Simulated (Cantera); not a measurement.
What does this Cantera script print?

```python
import numpy as np
import cantera as ct

gas = ct.Solution("gri30.yaml")
gas.TPX = 1025, 110000, {'C2H4': 1, 'O2': 2.5, 'N2': 9.4, 'H2': 0.48}
reactor = ct.IdealGasConstPressureReactor(gas, energy="on", clone=False)
net = ct.ReactorNet([reactor])
net.rtol, net.atol = 1e-08, 1e-16
show = ['C2H4', 'O2', 'H2O', 'NO', 'CH4']
times = np.geomspace(6e-06, 0.7, 13)

steps = ct.SolutionArray(gas, extra=["t"])
rows = []
print(f"{'t/s':>10s}{'T/K':>9s}{'P/Pa':>11s}" + "".join(f"{s:>11s}" for s in show))
for t in times:
    while net.time < t:
        t_next = net.step()
        steps.append(gas.state, t=t_next)
    rows.append([np.interp(t, steps.t, y) for y in (steps.T, steps.P, *steps(*show).X.T)])
    print(f"{t:10.3e}{rows[-1][0]:9.1f}{rows[-1][1]:11.4g}" + "".join(f"{x:11.3e}" for x in rows[-1][2:]))
rate = np.gradient(steps.T, steps.t)
print("integrator steps:", len(steps.t))
if steps.T.max() > steps.T[0] + 200:
    print(f"time of steepest temperature rise: {steps.t[rate.argmax()]:.4e} s")
gas.TPX = 1025, 110000, {'C2H4': 1, 'O2': 2.5, 'N2': 9.4, 'H2': 0.48}
gas.equilibrate("HP")
print(f"equilibrium (HP): T = {gas.T:.1f} K  " + "  ".join(f"{s} {gas[s].X[0]:.3e}" for s in show))
```

It prints:

```
       t/s      T/K       P/Pa       C2H4         O2        H2O         NO        CH4
 6.000e-06   1025.0    1.1e+05  7.474e-02  1.868e-01  8.799e-12  4.241e-25  1.868e-13
 1.586e-05   1025.0    1.1e+05  7.474e-02  1.868e-01  3.804e-11  1.711e-24  1.925e-12
 4.194e-05   1025.0    1.1e+05  7.474e-02  1.868e-01  1.337e-10  5.754e-24  1.622e-11
 1.109e-04   1025.0    1.1e+05  7.474e-02  1.868e-01  4.222e-10  1.801e-23  1.126e-10
 2.932e-04   1025.0    1.1e+05  7.474e-02  1.868e-01  1.330e-09  5.696e-23  6.257e-10
 7.751e-04   1025.0    1.1e+05  7.474e-02  1.868e-01  4.242e-09  1.823e-22  2.665e-09
 2.049e-03   1025.0    1.1e+05  7.474e-02  1.868e-01  1.487e-08  6.260e-22  9.907e-09
 5.418e-03   1025.0    1.1e+05  7.474e-02  1.868e-01  8.450e-08  3.485e-21  4.969e-08
 1.433e-02   1025.0    1.1e+05  7.473e-02  1.868e-01  2.179e-06  2.560e-19  9.086e-07
 3.788e-02   2692.8    1.1e+05  1.041e-21  3.399e-03  1.345e-01  3.688e-03  3.385e-14
 1.001e-01   2692.8    1.1e+05  1.041e-21  3.399e-03  1.345e-01  3.689e-03  3.385e-14
 2.648e-01   2692.8    1.1e+05  1.041e-21  3.399e-03  1.345e-01  3.689e-03  3.385e-14
 7.000e-01   2692.8    1.1e+05  1.041e-21  3.399e-03  1.345e-01  3.689e-03  3.385e-14
integrator steps: 2105
time of steepest temperature rise: 2.3380e-02 s
equilibrium (HP): T = 2692.8 K  C2H4 1.116e-21  O2 3.399e-03  H2O 1.345e-01  NO 3.689e-03  CH4 4.151e-14
```

Computed with Cantera and GRI-Mech 3.0 (53 species, 325 reactions). GRI-Mech 3.0 was tuned for natural gas; its chemistry of ethylene as a main component is partial and can be far from experiment.
